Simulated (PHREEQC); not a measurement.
Alkaline etch or developer: an equilibrium model

A solution holds 0.26 mol/kgw NaOH, 3.3e-05 mol/kgw H4SiO4 and 0.086 mol/kgw K3PO4, at 25 °C. It is in equilibrium with CO2 at log p = -3.5 (atm). Otherwise closed; pH follows from the charge balance.

Equilibrium calculation in PHREEQC: ion-association model, wateq4f.dat.

Each row changes one thing in this solution. Precipitation was switched off in this run.

| case | pH | ionic strength (mol/kgw) | Na+ (mol/kgw) | CO3-2 (mol/kgw) | HPO4-2 (mol/kgw) | NaCO3- (mol/kgw) | SI of Quartz (SiO2) | SI of Nahcolite (NaHCO3) |
|---|---|---|---|---|---|---|---|---|
| as made | 9.94 | 0.598 | 0.190 | 0.0783 | 0.0717 | 0.0620 | -0.95 | -1.71 |
| temperature from 25 to 80 °C | 9.80 | 0.488 | 0.123 | 0.0276 | 0.0723 | 0.133 | -2.02 | -2.89 |
| temperature from 25 to 15 °C | [?] | 0.621 | 0.205 | [?] | 0.0714 | 0.0448 | -0.72 | -1.47 |
| diluted 10-fold with water | 9.53 | [?] | 0.0245 | 0.00596 | 0.00820 | 0.00119 | -1.71 | -2.94 |
| NaOH from 0.26 to 0.052 mol/kgw | 9.81 | 0.410 | 0.0425 | 0.0385 | 0.0752 | 0.00756 | -0.87 | -2.48 |
| 0.026 mol/kgw HBr added | 9.92 | [?] | 0.194 | 0.0711 | 0.0717 | 0.0576 | -0.94 | [?] |
| H4SiO4 from 3.3e-05 to 6.6e-06 mol/kgw | 9.94 | 0.598 | 0.190 | 0.0783 | 0.0717 | 0.0620 | -1.65 | -1.71 |

### Question
Complete the blanks.

### Answer

- temperature from 25 to 15 °C, pH: 9.99
- temperature from 25 to 15 °C, CO3-2 (mol/kgw): 0.0869
- diluted 10-fold with water, ionic strength (mol/kgw): 0.0644
- 0.026 mol/kgw HBr added, ionic strength (mol/kgw): 0.594
- 0.026 mol/kgw HBr added, SI of Nahcolite (NaHCO3): -1.72

Species that the database lacks are ignored. H3PO4, which wateq4f.dat lacks, is added to it with the constant of phreeqc.dat. At this temperature some constants are extrapolated from 25 °C, and those without enthalpy data are left unchanged.
